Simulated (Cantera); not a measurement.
A Cantera script and what it prints.

```python
import numpy as np
import cantera as ct

gas_names = """
    N2 CL2
""".split()
cond_names = """
    Li(L) LiCL(s) Li3N(s)
""".split()


def load(file, names, dense=False):
    # The tables refer to 1 bar. Condensed volumes are neglected.
    table = {s.name: s for s in ct.Species.list_from_file(file)}
    out = []
    for n in names:
        d = dict(table[n].input_data)
        d["thermo"] = dict(d["thermo"], **{"reference-pressure": 1e5})
        if dense:
            d["equation-of-state"] = {"model": "constant-volume", "density": "1e6 g/cm^3"}
        out.append(ct.Species.from_dict(d))
    return out


species = {s.name: s for s in load("nasa_gas.yaml", gas_names) + load("nasa_condensed.yaml", cond_names)}
T = 725
g = {n: (s.thermo.h(T) - T * s.thermo.s(T)) / (ct.gas_constant * T * np.log(10)) for n, s in species.items()}
valid = cond_names  # the entries whose range holds T


def stable(la, lb):
    # potentials (over RT ln 10) of the two non-metals from log10 p(N2) and log10 p(CL2) in bar
    mu = {}
    mu["N"] = (g["N2"] + la) / 2
    mu["Cl"] = (g["CL2"] + lb) / 2
    cost = {}
    for n in valid:
        c = species[n].composition
        cost[n] = (g[n] - sum(c.get(e, 0) * m for e, m in mu.items())) / c["Li"]
    return min(cost, key=cost.get)


results = []
for lb in [0, -6.4, -12.9, -19.3, -25.8, -32.2, -38.7, -45.1, -51.6, -58]:
    row = [stable(la, lb) for la in [-21, -20.1, -19.2, -18.3, -17.3, -16.4, -15.5, -14.6, -13.7, -12.8, -11.9, -11, -10, -9.1, -8.2, -7.3, -6.4, -5.5, -4.6, -3.7, -2.7, -1.8, -0.9, 0]]
    results.append(row)
    print(f"{lb:6.1f}  " + " ".join(f"{valid.index(n):x}" for n in row))
print("key: " + ", ".join(f"{i:x} {n}" for i, n in enumerate(valid)))
```

Output:

```
   0.0  1 1 1 1 1 1 1 1 1 1 1 1 1 1 1 1 1 1 1 1 1 1 1 1
  -6.4  1 1 1 1 1 1 1 1 1 1 1 1 1 1 1 1 1 1 1 1 1 1 1 1
 -12.9  1 1 1 1 1 1 1 1 1 1 1 1 1 1 1 1 1 1 1 1 1 1 1 1
 -19.3  1 1 1 1 1 1 1 1 1 1 1 1 1 1 1 1 1 1 1 1 1 1 1 1
 -25.8  1 1 1 1 1 1 1 1 1 1 1 1 1 1 1 1 1 1 1 1 1 1 1 1
 -32.2  1 1 1 1 1 1 1 1 1 1 1 1 1 1 1 1 1 1 1 1 1 1 1 1
 -38.7  1 1 1 1 1 1 1 1 1 1 1 1 1 1 1 1 1 1 1 1 1 1 1 1
 -45.1  1 1 1 1 1 1 1 1 1 1 1 1 1 1 1 1 1 1 1 1 1 1 1 1
 -51.6  0 0 0 0 0 0 0 0 0 0 0 0 2 2 2 2 2 2 2 2 2 2 2 2
 -58.0  0 0 0 0 0 0 0 0 0 0 0 0 2 2 2 2 2 2 2 2 2 2 2 2
key: 0 Li(L), 1 LiCL(s), 2 Li3N(s)
```

Source: NASA polynomial tables (part measured, part estimated), evaluated in Cantera.
